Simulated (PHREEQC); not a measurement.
# Nickel, zinc or cadmium bath: an equilibrium model

Make-up at 25 °C: 0.025 mol CdSO4, 0.02 mol NaCl and 0.00058 mol H2SO4 per kg of water. It is in equilibrium with CO2 at log p = -2 (atm). Otherwise closed; pH follows from the charge balance.

Model: ion-association model, phreeqc.dat, run in PHREEQC.

Question: Give the saturation index SI = log(IAP/K) of Otavite (CdCO3), Halite (NaCl), before anything precipitates. Which could form?

Answer: Otavite -3.97; Halite -5.34. All of them are undersaturated. (pH 3.22.)
